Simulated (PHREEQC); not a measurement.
PHREEQC input (ion-association model, wateq4f.dat):

```
SOLUTION 1
  temp 20
  units mol/kgw
  pH 7 charge
  S(6) 0.081
  Cu(2) 0.081
  N(5) 0.023
END
```

Output (species under 1e-08 mol/kgw left out):

```
Initial solution 1.

-----------------------------Solution composition------------------------------

	Elements           Molality       Moles

	Cu(2)             8.100e-02   8.100e-02
	N(5)              2.300e-02   2.300e-02
	S(6)              8.100e-02   8.100e-02

----------------------------Description of solution----------------------------

                                       pH  =   2.044      Charge balance
                                       pe  =   4.000
                        Activity of water  =   0.997
                 Ionic strength (mol/kgw)  =   1.917e-01
                       Mass of water (kg)  =   1.000e+00
                 Total alkalinity (eq/kg)  =  -2.300e-02
                       Temperature (°C)  =  20.00
                  Electrical balance (eq)  =  -5.573e-13
 Percent error, 100*(Cat-|An|)/(Cat+|An|)  =  -0.00
                               Iterations  =   8
                                  Total H  = 1.110354e+02
                                  Total O  = 5.589922e+01

----------------------------Distribution of species----------------------------

                                               Log       Log       Log    mole V
   Species          Molality    Activity  Molality  Activity     Gamma  cm³/mol

   H+              1.129e-02   9.035e-03    -1.947    -2.044    -0.097      0.00
   H2O             5.551e+01   9.972e-01     1.744    -0.001     0.000     18.05
Cu(2)         8.100e-02
   Cu+2            4.804e-02   1.605e-02    -1.318    -1.794    -0.476     (0)
   CuSO4           3.296e-02   3.445e-02    -1.482    -1.463     0.019     (0)
   CuOH+           2.450e-08   1.772e-08    -7.611    -7.752    -0.141     (0)
N(5)          2.300e-02
   NO3-            2.300e-02   1.610e-02    -1.638    -1.793    -0.155     (0)
S(6)          8.100e-02
   SO4-2           3.633e-02   1.088e-02    -1.440    -1.963    -0.523     (0)
   CuSO4           3.296e-02   3.445e-02    -1.482    -1.463     0.019     (0)
   HSO4-           1.171e-02   8.592e-03    -1.931    -2.066    -0.135     (0)

------------------------------Saturation indices-------------------------------

  Phase               SI** log IAP   log K(293 K,   1 atm)

  Antlerite        -7.46      0.83    8.29  Cu3(OH)4SO4
  Brochantite     -12.22      3.12   15.34  Cu4(OH)6SO4
  Chalcanthite     -1.11     -3.76   -2.66  CuSO4:5H2O
  Cu(OH)2          -6.54      2.29    8.83  Cu(OH)2
  Cu2(OH)3NO3      -8.71      0.75    9.46  Cu2(OH)3NO3
  CuOCuSO4        -13.44     -1.47   11.97  CuO:CuSO4
  CuSO4            -6.99     -3.76    3.24  CuSO4
  H2(g)           -12.09    -15.22   -3.13  H2
  H2O(g)           -1.64     -0.00    1.64  H2O
  Langite         -14.17      3.12   17.29  Cu4(OH)6SO4:H2O
  O2(g)           -60.74    -63.59   -2.85  O2
  Tenorite         -5.52      2.29    7.81  CuO

**For a gas, SI = log10(fugacity). Fugacity = pressure * phi / 1 atm.
  For ideal gases, phi = 1.
```

Precipitation was switched off in this run. Complexes and solids missing from the database can't appear. Rows of some solids may be left out of the saturation table. The pe isn't typed and stays at its default of 4, so the indices of metals, sulfur and redox gases mean little.
